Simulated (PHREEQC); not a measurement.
PHREEQC input (Pitzer model, pitzer.dat):

```
SOLUTION 1
  temp 85
  units mol/kgw
  pH 7 charge
  Cl 2.2
  K 2.2
  C(4) 0.079
  Na 0.079
END
```

Output (species under 1e-10 mol/kgw left out):

```
Initial solution 1.

-----------------------------Solution composition------------------------------

	Elements           Molality       Moles

	C(4)              7.900e-02   7.900e-02
	Cl                2.200e+00   2.200e+00
	K                 2.200e+00   2.200e+00
	Na                7.900e-02   7.900e-02

----------------------------Description of solution----------------------------

                                       pH  =   7.655      Charge balance
                                       pe  =   4.000
    Specific Conductance (µS/cm,  85°C)  = 423069
                        Density (g/cm³)  =   1.06218
                               Volume (L)  =   1.10209
                        Activity of water  =   0.926
                 Ionic strength (mol/kgw)  =   2.281e+00
                       Mass of water (kg)  =   1.000e+00
                 Total alkalinity (eq/kg)  =   7.900e-02
                       Total CO2 (mol/kg)  =   7.900e-02
                       Temperature (°C)  =  85.00
                  Electrical balance (eq)  =   1.671e-09
 Percent error, 100*(Cat-|An|)/(Cat+|An|)  =   0.00
                               Iterations  =  13
                         Gamma iterations  =   4
                      Osmotic coefficient  =   0.93722
                         Density of water  =   0.96861
                                  Total H  = 1.110871e+02
                                  Total O  = 5.574104e+01

----------------------------Distribution of species----------------------------

                                                    MacInnes  MacInnes
                                MacInnes       Log       Log       Log    mole V
   Species          Molality    Activity  Molality  Activity     Gamma  cm³/mol

   OH-             2.181e-05   1.339e-05    -4.661    -4.873    -0.212      0.09
   H+              2.589e-08   2.215e-08    -7.587    -7.655    -0.068      0.00
   H2O             5.551e+01   9.259e-01     1.744    -0.033     0.000     18.60
C(4)          7.900e-02
   HCO3-           7.462e-02   5.142e-02    -1.127    -1.289    -0.162     29.96
   CO2             2.202e-03   2.732e-03    -2.657    -2.564     0.094     37.74
   CO3-2           2.180e-03   1.685e-04    -2.661    -3.773    -1.112      2.26
Cl            2.200e+00
   Cl-             2.200e+00   1.246e+00     0.342     0.095    -0.247     19.22
K             2.200e+00
   K+              2.200e+00   1.258e+00     0.342     0.100    -0.243     11.35
Na            7.900e-02
   Na+             7.900e-02   4.938e-02    -1.102    -1.306    -0.204      1.35

------------------------------Saturation indices-------------------------------

  Phase               SI** log IAP   log K(358 K,   1 atm)

  CO2(g)           -0.64     -2.56   -1.92  CO2
  H2O(g)           -0.28     -0.03    0.25  H2O
  Halite           -2.82     -1.21    1.61  NaCl
  Kalicinite       -1.39    -11.33   -9.94  KHCO3
  Nahcolite        -1.99    -12.73  -10.74  NaHCO3
  Natron           -5.90     -6.72   -0.82  Na2CO3:10H2O
  Sylvite          -1.09      0.20    1.29  KCl
  Trona            -7.80    -19.19  -11.38  Na3H(CO3)2:2H2O

**For a gas, SI = log10(fugacity). Fugacity = pressure * phi / 1 atm.
  For ideal gases, phi = 1.
```

Precipitation was switched off in this run. In brines, pH and single-ion activities rest on the MacInnes convention. At this temperature some constants are extrapolated from 25 °C, and those without enthalpy data are left unchanged. Rows of some solids may be left out of the saturation table. The pe isn't typed and stays at its default of 4, so the indices of metals, sulfur and redox gases mean little. Solids whose constants lack an enthalpy keep their 25 °C log K in the table.
